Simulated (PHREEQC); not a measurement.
Predominance of Al at 25 °C: total Al 1e-05 mol/kgw, in an inert sodium salt; pH is set by adding NaOH or an inert acid, and the ionic strength runs from 0.010 to 0.54 mol/kgw over the map. No CO2 enters from the air. The second axis is log10 of total S(6) in mol/kgw; Al is present as Al, under 0.21 atm of O2. The run lets Gibbsite, Basaluminite precipitate or redissolve, and no other solid.  Each point names the form that holds most of the Al.

Equilibrium calculation in PHREEQC: ion-association model, wateq4f.dat.

```
log total S(6) | pH from 1 to 9 in steps of 0.67
  -0.9 | 3333333111111
 -1.32 | 3333333111111
 -1.73 | 2333331111111
 -2.15 | 2333331111111
 -2.57 | 2233331111111
 -2.98 | 2222221111111
  -3.4 | 2222221111111
 -3.82 | 2222221111111
 -4.23 | 2222221111111
 -4.65 | 2222221111111
 -5.07 | 2222221111111
 -5.48 | 2222221111111
  -5.9 | 2222221111111
```

Key: 1 = Gibbsite (solid), 2 = Al+3, 3 = AlSO4+.

Phases and species missing from the database can't appear, and slow reactions may keep a real system off this map.
